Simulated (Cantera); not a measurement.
Mixture: 3.32 % C₂H₄, 20.3 % O₂, 76.4 % N₂, equivalence ratio 0.49, at 1.00 atm, adiabatic and at constant pressure. Ignition delay is the time to a rise of 400 K.

Detailed kinetics in Cantera: GRI-Mech 3.0 (53 species, 325 reactions). GRI-Mech 3.0 was tuned for natural gas; its chemistry of ethylene as a main component is partial and can be far from experiment. Where the delays flatten at high temperature, the 400 K rule measures the pace of heat release, not the induction time.

Task: Predict: delay at 1300 K; delay at 1375 K; delay at 1450 K; delay at 1525 K; delay at 1600 K; delay at 1675 K; delay at 1750 K; apparent activation energy between 1600 and 1750 K.

Result: 
| Item | Result |
|---|---|
| delay at 1300 K | 0.123 ms |
| delay at 1375 K | 76.4 µs |
| delay at 1450 K | 52.5 µs |
| delay at 1525 K | 38.5 µs |
| delay at 1600 K | 29.4 µs |
| delay at 1675 K | 23.1 µs |
| delay at 1750 K | 18.6 µs |
| apparent activation energy between 1600 and 1750 K | 71 kJ/mol |
